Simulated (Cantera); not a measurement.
Input (Python, Cantera) and output of one run.

```python
import numpy as np
import cantera as ct

gas_names = """
    C CCL CCL2 CCL3 CCL4 CH CHCL CHCL3 CH2 CH2CL2 CH3 CH3CL CH4 C2 C2CL2 C2CL4 C2CL6 C2H C2HCL
    C2H2,acetylene C2H2,vinylidene C2H3,vinyl C2H4 C2H5 C2H6 C3 C3H3,propargyl C3H4,allene C3H4,propyne
    C3H4,cyclo- C3H5,allyl C3H6,propylene C3H6,cyclo- C3H7,n-propyl C3H7,i-propyl C3H8 C4 C4H2
    C4H4,1,3-cyclo- C4H6,butadiene C4H6,2-butyne C4H6,cyclo- C4H8,1-butene C4H8,cis2-buten
    C4H8,tr2-butene C4H8,isobutene C4H8,cyclo- C4H9,n-butyl C4H9,i-butyl C4H9,s-butyl C4H9,t-butyl
    C4H10,isobutane C4H10,n-butane C5 C5H6,1,3cyclo- C5H8,cyclo- C5H10,1-pentene C5H10,cyclo-
    C5H11,pentyl C5H11,t-pentyl C5H12,n-pentane C5H12,i-pentane CH3C(CH3)2CH3 C6H2 C6H5,phenyl C6H6
    C6H10,cyclo- C6H12,1-hexene C6H12,cyclo- C6H13,n-hexyl C7H7,benzyl C7H8 C7H14,1-heptene
    C7H15,n-heptyl C7H16,n-heptane C8H8,styrene C8H10,ethylbenz C8H16,1-octene C8H17,n-octyl
    C8H18,isooctane C8H18,n-octane C9H19,n-nonyl C10H8,naphthale C10H21,n-decyl C12H9,o-bipheny
    C12H10,bipheny CL CL2 H HCL H2 Si SiC SiC2 SiC4H12 SiCL SiCL2 SiCL3 SiCL4 SiH SiHCL3 SiH2 SiH2CL2
    SiH3 SiH3CL SiH4 Si2 Si2C Si3
""".split()
cond_names = """
    C(gr) C6H6(L) C7H8(L) C8H18(L),n-octa Si(cr) Si(L) SiC(b)
""".split()


def load(file, names, dense=False):
    # The tables refer to 1 bar. Condensed volumes are neglected.
    table = {s.name: s for s in ct.Species.list_from_file(file)}
    out = []
    for n in names:
        d = dict(table[n].input_data)
        d["thermo"] = dict(d["thermo"], **{"reference-pressure": 1e5})
        if dense:
            d["equation-of-state"] = {"model": "constant-volume", "density": "1e6 g/cm^3"}
        out.append(ct.Species.from_dict(d))
    return out


gas = ct.Solution(thermo="ideal-gas", species=load("nasa_gas.yaml", gas_names))
cond = {s.name: ct.Solution(thermo="fixed-stoichiometry", species=[s], name=s.name)
        for s in load("nasa_condensed.yaml", cond_names, dense=True)}
atoms = {
    'SiH2Cl2': {'Si': 1, 'H': 2, 'CL': 2},
    'HCl': {'H': 1, 'CL': 1},
    'H2': {'H': 2},
    'C3H8': {'C': 3, 'H': 8},
}
top_T = {'C(gr)': 4500, 'SiC(b)': 3050}  # K; cautious upper limits of use, not melting points


def equilibrate(T, P, feed):
    n = {}
    for name, mol in feed.items():
        for a, k in atoms[name].items():
            n[a] = n.get(a, 0.0) + k * mol
    gas.TPX = T, P, n
    mass = sum(n.values()) * gas.mean_molecular_weight
    gas.equilibrate("TP")
    valid = [c for c in cond.values() if c.min_temp <= T <= top_T.get(c.name, c.max_temp)]
    mix = ct.Mixture([(gas, mass / gas.mean_molecular_weight)] + [(c, 0.0) for c in valid])
    mix.T, mix.P = T, P
    mix.equilibrate("TP", solver="vcs", rtol=1e-11, max_steps=5000)
    return mix


results = []
feed = {'SiH2Cl2': 1, 'HCl': 0.04, 'H2': 29, 'C3H8': 0.44}  # mol
T = 1998  # K
for P in [100, 240, 560, 1300, 3200, 7500, 18000, 42000, 100000]:
    mix = equilibrate(T, P, feed)
    results.append((T, P, feed, dict(zip(mix.species_names, mix.species_moles))))

top = {s: max(r[3][s] / sum(r[3][g] for g in gas_names) for r in results) for s in gas_names}
cols = sorted((s for s in top if top[s] > 1e-06), key=lambda s: -top[s])[:9]
seen = [c for c in cond_names if any(r[3].get(c, 0) > 1e-12 for r in results)]
print("log10 of partial pressures in bar; condensed amounts in mol")
print(f"{'P/Pa':>10s}" + "".join(f"{s[:9]:>10s}" for s in cols + seen))
for T, P, feed, n in results:
    ng = sum(n[g] for g in gas_names)
    print(f"{P:10.4g}" + "".join(f"{np.log10(max(n[s] / ng * P / 1e5, 1e-99)):10.3f}" for s in cols)
          + "".join(f"{n.get(c, 0):10.4g}" for c in seen))
```

It prints:

```
log10 of partial pressures in bar; condensed amounts in mol
      P/Pa        H2       HCL         H        Si        CL C2H2,acet     SiCL2       CH4      SiCL     C(gr)    SiC(b)
       100    -3.051    -4.243    -4.320    -5.636    -5.640    -6.171    -6.320    -9.472    -6.876    0.3739     0.892
       240    -2.662    -3.852    -4.126    -5.636    -5.444    -5.783    -5.926    -8.695    -6.679    0.3264    0.9441
       560    -2.289    -3.478    -3.939    -5.636    -5.256    -5.410    -5.550    -7.948    -6.491    0.3067    0.9655
      1300    -1.920    -3.108    -3.755    -5.636    -5.070    -5.041    -5.179    -7.210    -6.306     0.298    0.9748
      3200    -1.527    -2.714    -3.558    -5.636    -4.873    -4.647    -4.784    -6.423    -6.108    0.2936    0.9792
      7500    -1.155    -2.342    -3.372    -5.636    -4.687    -4.276    -4.412    -5.681    -5.922    0.2913     0.981
   1.8e+04    -0.774    -1.961    -3.182    -5.636    -4.496    -3.895    -4.031    -4.919    -5.731    0.2892    0.9818
   4.2e+04    -0.406    -1.592    -2.998    -5.636    -4.311    -3.526    -3.662    -4.182    -5.547    0.2857    0.9821
     1e+05    -0.029    -1.215    -2.809    -5.636    -4.123    -3.149    -3.284    -3.428    -5.358    0.2782    0.9822
```

These are equilibrium values from Cantera (NASA tables, ideal gas, pure condensed phases), not measurements of a reactor. The tables' values for SiCl are old estimates; treat these amounts as uncertain.
